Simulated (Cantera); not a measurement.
Charge: 1 mol Si, 0.071 mol CO2, 220 mol H2.

Cantera equilibrium calculation (NASA polynomials, part measured and part estimated; ideal gas, pure solids and liquids). Candidate condensed phases: C, C6H6, C7H8, C8H18, H2O, Si, SiC, SiO2; 123 gas species. Mutual solubility and eutectic melting of coexisting phases are not modelled. The tables hold silica as quartz up to 1696 K and as liquid above; real silica turns to tridymite and cristobalite and melts near 1996 K. Kinetics and transport are ignored.

Stable condensed phases, one row left out:

```
T in °C \ P in Pa
            0.10    0.60     3.6      22     130     770    4600   28000  170000 1000000
   1927        A       A       A       A       A       A       A       B       B       B
   1827        A       A       A       A       A       A       B       C       C       B
   1727        A       A       A       A       A       A       C       C       C       B
   1627        A       A       A       A       A       C       C       C       C       C
   1527        A       A       A       A       C       C       C       C       C       C
   1427        A       A       A       C       C       C       C       C       C       C
   1327        A       D       C       C       C       C       C       C       C       E
   1127        C       C       C       C       C       C       C       E       E       E
   1027        C       C       C       C       C       C       E       E       E       E
    927        C       C       C       C       E       E       E       E       E       E
    827        C       C       E       E       E       E       E       E       E       E
    727        E       E       E       E       E       E       E       E       E       F
    627        E       E       E       E       E       E       E       E       E       F
```

A: gas only; B: Si; C: Si + SiC; D: SiC; E: Si + SiC + SiO2; F: Si + SiO2.

Task: Give the row for 1227 °C.

Result: 0.10: SiC; 0.60: Si + SiC; 3.6: Si + SiC; 22: Si + SiC; 130: Si + SiC; 770: Si + SiC; 4600: Si + SiC; 28000: Si + SiC; 170000: Si + SiC + SiO2; 1000000: Si + SiC + SiO2.
